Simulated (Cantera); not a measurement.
## Gas-phase reforming

A perfectly stirred reactor is fed with CH4 : H2O = 1 : 4.5 (molar parts), at 57000 Pa; it is held at 2050 K, and followed from long to short residence time.

Detailed kinetics in Cantera: GRI-Mech 3.0 (53 species, 325 reactions).

```tsv
τ (s)	x CH4	x H2O	x CH2O	x CH3	x H2O2	x O	x C2H4
8.4	3.77e-5	0.442	4.97e-8	3.35e-6	4.08e-10	7.26e-7	7.56e-10
2.4	0.000138	0.442	1.50e-7	1.20e-5	3.90e-10	6.92e-7	9.79e-9
0.70	0.000478	0.443	4.84e-7	4.07e-5	3.76e-10	6.65e-7	1.16e-7
0.20	0.00155	0.446	1.55e-6	0.000131	3.76e-10	6.56e-7	1.20e-6
0.058	0.00424	0.455	4.42e-6	0.000360	3.97e-10	6.62e-7	9.04e-6
0.017	0.00948	0.483	1.12e-5	0.000823	4.66e-10	6.70e-7	4.63e-5
0.0048	0.0182	0.543	2.77e-5	0.00164	6.37e-10	6.73e-7	0.000180
0.0014	0.0317	0.621	6.35e-5	0.00294	9.01e-10	6.74e-7	0.000578
```
x: mole fraction; the columns are a selection and need not sum to one.
